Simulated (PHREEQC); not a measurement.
PHREEQC input (ion-association model, phreeqc.dat):

```
SOLUTION_MASTER_SPECIES
  Tma  Tma+  0  Tma  74.145  # tetramethylammonium, taken as a free cation
SOLUTION_SPECIES
  Tma+ = Tma+
    -log_k 0
    -gamma 4.0 0
SOLUTION 1
  temp 25
  units mmol/kgw
  pH 7 charge
  F 20.076
  Tma 0.076
  Cl 7.3
END
```

Output (species under 1e-08 mol/kgw left out):

```
Initial solution 1.

-----------------------------Solution composition------------------------------

	Elements           Molality       Moles

	Cl                7.300e-03   7.300e-03
	F                 2.008e-02   2.008e-02
	Tma               7.600e-05   7.600e-05

----------------------------Description of solution----------------------------

                                       pH  =   2.085      Charge balance
                                       pe  =   4.000
    Specific Conductance (µS/cm,  25°C)  = 3536
                        Density (g/cm³)  =   0.99736
                               Volume (L)  =   1.00333
                        Activity of water  =   0.999
                 Ionic strength (mol/kgw)  =   9.051e-03
                       Mass of water (kg)  =   1.000e+00
                 Total alkalinity (eq/kg)  =  -2.730e-02
                       Temperature (°C)  =  25.00
                  Electrical balance (eq)  =  -3.650e-11
 Percent error, 100*(Cat-|An|)/(Cat+|An|)  =  -0.00
                               Iterations  =   7
                                  Total H  = 1.110397e+02
                                  Total O  = 5.550622e+01

----------------------------Distribution of species----------------------------

                                               Log       Log       Log    mole V
   Species          Molality    Activity  Molality  Activity     Gamma  cm³/mol

   H+              8.975e-03   8.225e-03    -2.047    -2.085    -0.038      0.00
   H2O             5.551e+01   9.994e-01     1.744    -0.000     0.000     18.07
Cl            7.300e-03
   Cl-             7.300e-03   6.605e-03    -2.137    -2.180    -0.043     18.13
F             2.008e-02
   HF              1.821e-02   1.825e-02    -1.740    -1.739     0.001     12.50
   F-              1.636e-03   1.479e-03    -2.786    -2.830    -0.044     -1.26
   HF2-            1.144e-04   1.036e-04    -3.942    -3.985    -0.043     22.12
Tma           7.600e-05
   Tma+            7.600e-05   6.882e-05    -4.119    -4.162    -0.043     (0)

------------------------------Saturation indices-------------------------------

  Phase               SI** log IAP   log K(298 K,   1 atm)

  H2(g)           -12.22    -15.32   -3.10  H2
  H2O(g)           -1.50     -0.00    1.50  H2O
  O2(g)           -58.85    -61.74   -2.89  O2

**For a gas, SI = log10(fugacity). Fugacity = pressure * phi / 1 atm.
  For ideal gases, phi = 1.
```

Precipitation was switched off in this run. Complexes and solids missing from the database can't appear. (CH3)4N+ isn't in the database: it is added as a free cation with an ion size of 4 Å. Rows of some solids may be left out of the saturation table. The pe isn't typed and stays at its default of 4, so the indices of metals, sulfur and redox gases mean little.
